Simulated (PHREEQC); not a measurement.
A solution holds 0.066 mol/kgw HF, 0.00069 mol/kgw (CH3)4NF, 8.9e-07 mol/kgw H4SiO4 and 0.044 mol/kgw H3PO4, at 25 °C. Closed to the air; pH follows from the charge balance.

The numbers come from PHREEQC with the ion-association model, wateq4f.dat.

```tsv
quantity	before	after
pH	1.82	1.91
ionic strength (mol/kgw)	0.0178	0.0145
HF (mol/kgw)	0.0501	0.0609
H3PO4 (mol/kgw)	0.0292	0.0316
H2PO4- (mol/kgw)	0.0148	0.0124
H2F2 (mol/kgw)	0.00656	0.00168
SI of Quartz (SiO2)	-9.26	-6.69
```

Which change was made?
(A) HF from 0.066 to 0.33 mol/kgw
(B) temperature from 25 to 70 °C
(C) diluted 100-fold with water
(D) HF from 0.066 to 0.132 mol/kgw
(E) (CH3)4NF left out

B, temperature from 25 to 70 °C

Precipitation was switched off in this run. (CH3)4N+ isn't in the database: it is added as a free cation with an ion size of 4 Å. wateq4f.dat counts part of the HF as a dimer, H2F2, which phreeqc.dat doesn't know; its constant is uncertain. H3PO4, which wateq4f.dat lacks, is added to it with the constant of phreeqc.dat. At this temperature some constants are extrapolated from 25 °C, and those without enthalpy data are left unchanged. SiF6-2 is the database's only silicon fluoride.
